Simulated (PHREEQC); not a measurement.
Part of a PHREEQC output (ion-association model, phreeqc.dat) (species under 1e-09 mol/kgw left out):

```
Initial solution 1.

-----------------------------Solution composition------------------------------

	Elements           Molality       Moles

	F                 6.790e-02   6.790e-02
	P                 3.000e-05   3.000e-05
	S(6)              2.000e-04   2.000e-04
	Si                1.100e-02   1.100e-02

----------------------------Description of solution----------------------------

                                       pH  =   1.731      Charge balance
                                       pe  =   4.000
    Specific Conductance (µS/cm,  25°C)  = 6669
                        Density (g/cm³)  =   0.99818
                               Volume (L)  =   1.00352
                        Activity of water  =   0.999
                 Ionic strength (mol/kgw)  =   3.181e-02
                       Mass of water (kg)  =   1.000e+00
                 Total alkalinity (eq/kg)  =  -6.833e-02
                       Temperature (°C)  =  25.00
                  Electrical balance (eq)  =  -1.113e-10
 Percent error, 100*(Cat-|An|)/(Cat+|An|)  =  -0.00
                               Iterations  =  11
                                  Total H  = 1.110417e+02
                                  Total O  = 5.550956e+01

----------------------------Distribution of species----------------------------

                                               Log       Log       Log    mole V
   Species          Molality    Activity  Molality  Activity     Gamma  cm³/mol

   H+              2.132e-02   1.859e-02    -1.671    -1.731    -0.060      0.00
   H2O             5.551e+01   9.994e-01     1.744    -0.000     0.000     18.07
F             6.790e-02
   SiF6-2          1.039e-02   5.437e-03    -1.983    -2.265    -0.281     43.13
   HF              5.297e-03   5.336e-03    -2.276    -2.273     0.003     12.50
   F-              2.277e-04   1.914e-04    -3.643    -3.718    -0.075     -1.18
   HF2-            4.629e-06   3.919e-06    -5.335    -5.407    -0.072     22.20
P             3.000e-05
   H3PO4           2.096e-05   2.111e-05    -4.679    -4.675     0.003     47.41
   H2PO4-          9.043e-06   7.713e-06    -5.044    -5.113    -0.069     33.38
S(6)          2.000e-04
   HSO4-           1.054e-04   8.921e-05    -3.977    -4.050    -0.072     40.41
   SO4-2           9.463e-05   4.935e-05    -4.024    -4.307    -0.283     15.07
Si            1.100e-02
   SiF6-2          1.039e-02   5.437e-03    -1.983    -2.265    -0.281     43.13
   H4SiO4          6.057e-04   6.102e-04    -3.218    -3.215     0.003     52.08

------------------------------Saturation indices-------------------------------

  Phase               SI** log IAP   log K(298 K,   1 atm)

  Chalcedony        0.34     -3.21   -3.55  SiO2
  H2(g)           -11.51    -14.61   -3.10  H2
  H2O(g)           -1.50     -0.00    1.50  H2O
  O2(g)           -60.27    -63.16   -2.89  O2
  Quartz            0.77     -3.21   -3.98  SiO2
  SiO2(a)          -0.50     -3.21   -2.71  SiO2

**For a gas, SI = log10(fugacity). Fugacity = pressure * phi / 1 atm.
  For ideal gases, phi = 1.
```

### Question
What share of the Si does its main species hold, and what mean charge does dissolved Si carry?

### Answer
SiF6-2 holds 94 % of the Si; over all its species the charge per Si is -1.89.

No solid was allowed to form. Saturation is exceeded, for instance for Quartz (slow to form), Chalcedony (slow to form); the values hold only as long as no solid forms. SiF6-2 is the database's only silicon fluoride. Rows of some solids may be left out of the saturation table. The pe isn't typed and stays at its default of 4, so the indices of metals, sulfur and redox gases mean little. The printed conductance leaves out ions that have no diffusion coefficient in the database.
